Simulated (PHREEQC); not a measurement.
PHREEQC input (ion-association model, wateq4f.dat):

```
SOLUTION 1
  temp 25
  units mmol/kgw
  pH 7 charge
  C(4) 2
  K 4
  S(6) 6.4
  Cu(2) 6.4
END
```

Output (species under 1e-12 mol/kgw left out):

```
Initial solution 1.

-----------------------------Solution composition------------------------------

	Elements           Molality       Moles

	C(4)              2.000e-03   2.000e-03
	Cu(2)             6.400e-03   6.400e-03
	K                 4.000e-03   4.000e-03
	S(6)              6.400e-03   6.400e-03

----------------------------Description of solution----------------------------

                                       pH  =   6.340      Charge balance
                                       pe  =   4.000
                        Activity of water  =   1.000
                 Ionic strength (mol/kgw)  =   2.017e-02
                       Mass of water (kg)  =   1.000e+00
                 Total alkalinity (eq/kg)  =   4.000e-03
                       Total CO2 (mol/kg)  =   2.000e-03
                       Temperature (°C)  =  25.00
                  Electrical balance (eq)  =  -5.025e-13
 Percent error, 100*(Cat-|An|)/(Cat+|An|)  =  -0.00
                               Iterations  =   9
                                  Total H  = 1.110156e+02
                                  Total O  = 5.553938e+01

----------------------------Distribution of species----------------------------

                                               Log       Log       Log    mole V
   Species          Molality    Activity  Molality  Activity     Gamma  cm³/mol

   H+              5.135e-07   4.566e-07    -6.289    -6.340    -0.051      0.00
   OH-             2.530e-08   2.192e-08    -7.597    -7.659    -0.062     (0)
   H2O             5.551e+01   9.997e-01     1.744    -0.000     0.000     18.07
C(4)          2.000e-03
   HCO3-           5.856e-04   5.126e-04    -3.232    -3.290    -0.058     (0)
   CO2             5.239e-04   5.264e-04    -3.281    -3.279     0.002     (0)
   CuHCO3+         4.557e-04   3.966e-04    -3.341    -3.402    -0.060     (0)
   CuCO3           4.345e-04   4.365e-04    -3.362    -3.360     0.002     (0)
   CO3-2           8.971e-08   5.265e-08    -7.047    -7.279    -0.231     (0)
   Cu(CO3)2-2      5.044e-08   2.893e-08    -7.297    -7.539    -0.241     (0)
Cu(2)         6.400e-03
   Cu+2            2.600e-03   1.544e-03    -2.585    -2.811    -0.226     (0)
   CuSO4           9.739e-04   9.784e-04    -3.011    -3.009     0.002     (0)
   Cu2(OH)2+2      8.716e-04   5.000e-04    -3.060    -3.301    -0.241     (0)
   CuHCO3+         4.557e-04   3.966e-04    -3.341    -3.402    -0.060     (0)
   CuCO3           4.345e-04   4.365e-04    -3.362    -3.360     0.002     (0)
   Cu(OH)2         1.539e-04   1.546e-04    -3.813    -3.811     0.002     (0)
   CuOH+           3.890e-05   3.380e-05    -4.410    -4.471    -0.061     (0)
   Cu(CO3)2-2      5.044e-08   2.893e-08    -7.297    -7.539    -0.241     (0)
   Cu(OH)3-        2.344e-11   2.040e-11   -10.630   -10.690    -0.060     (0)
K             4.000e-03
   K+              3.915e-03   3.395e-03    -2.407    -2.469    -0.062     (0)
   KSO4-           8.459e-05   7.404e-05    -4.073    -4.131    -0.058     (0)
S(6)          6.400e-03
   SO4-2           5.341e-03   3.104e-03    -2.272    -2.508    -0.236     (0)
   CuSO4           9.739e-04   9.784e-04    -3.011    -3.009     0.002     (0)
   KSO4-           8.459e-05   7.404e-05    -4.073    -4.131    -0.058     (0)
   HSO4-           1.582e-07   1.378e-07    -6.801    -6.861    -0.060     (0)

------------------------------Saturation indices-------------------------------

  Phase               SI** log IAP   log K(298 K,   1 atm)

  Antlerite         6.13     14.42    8.29  Cu3(OH)4SO4
  Azurite           6.60     10.35    3.75  Cu3(OH)2(CO3)2
  Brochantite       8.95     24.29   15.34  Cu4(OH)6SO4
  Chalcanthite     -2.68     -5.32   -2.64  CuSO4:5H2O
  CO2(g)           -1.81     -3.28   -1.47  CO2
  Cu(OH)2           1.23      9.87    8.64  Cu(OH)2
  CuCO3            -0.46    -10.09   -9.63  CuCO3
  CuOCuSO4         -6.98      4.55   11.53  CuO:CuSO4
  CuSO4            -8.33     -5.32    3.01  CuSO4
  H2(g)           -20.68    -23.83   -3.15  H2
  H2O(g)           -1.51     -0.00    1.51  H2O
  Langite           7.50     24.29   16.79  Cu4(OH)6SO4:H2O
  Malachite         4.96     10.11    5.15  Cu2(OH)2CO3
  O2(g)           -41.83    -44.72   -2.89  O2
  Tenorite          2.25      9.87    7.62  CuO

**For a gas, SI = log10(fugacity). Fugacity = pressure * phi / 1 atm.
  For ideal gases, phi = 1.
```

No solid was allowed to form. Saturation is exceeded, for instance for Malachite, Brochantite; the values hold only as long as no solid forms. Species that the database lacks are ignored. Rows of some solids may be left out of the saturation table. The pe isn't typed and stays at its default of 4, so the indices of metals, sulfur and redox gases mean little.
